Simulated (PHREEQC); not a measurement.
**Sulfide liquor**

Dissolve 130 mmol/kgw NaHS, 8 mmol/kgw HCl and 0.065 mmol/kgw MnCl2 at 20 °C. Closed to the air; pH follows from the charge balance.

Computed with PHREEQC (ion-association model, wateq4f.dat).

**Question.** Give the saturation index SI = log(IAP/K) of Pyrochroite (Mn(OH)2), Halite (NaCl), MnS(Green) (MnS), before anything precipitates. Which could form?

**Answer.** Pyrochroite -3.72; Halite -4.79; MnS(Green) -1.48. All of them are undersaturated. (pH 8.05.)
